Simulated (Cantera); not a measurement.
An adiabatic, constant-pressure homogeneous reactor starts with 4.42 % C₂H₄, 21.8 % O₂, 73.8 % N₂, equivalence ratio 0.61, at 1625 K and 2.70 bar.

Detailed kinetics in Cantera: GRI-Mech 3.0 (53 species, 325 reactions). GRI-Mech 3.0 was tuned for natural gas; its chemistry of ethylene as a main component is partial and can be far from experiment.

Task: Predict: time of steepest temperature rise; temperature at 0.300 s; equilibrium temperature; x(O₂) at 0.300 s; x(H₂O₂) at 0.300 s; x(H₂) at 0.300 s; x(O) at 0.300 s.

Result: 
| Property | Result |
|---|---|
| time of steepest temperature rise | 9.47 µs |
| temperature at 0.300 s | 2757 K |
| equilibrium temperature | 2757 K |
| x(O₂) at 0.300 s | 0.0769 (gas-phase equilibrium 0.0769) |
| x(H₂O₂) at 0.300 s | 3.95e-7 (gas-phase equilibrium 3.95e-7) |
| x(H₂) at 0.300 s | 0.00303 (gas-phase equilibrium 0.00303) |
| x(O) at 0.300 s | 0.00777 (gas-phase equilibrium 0.00777) |
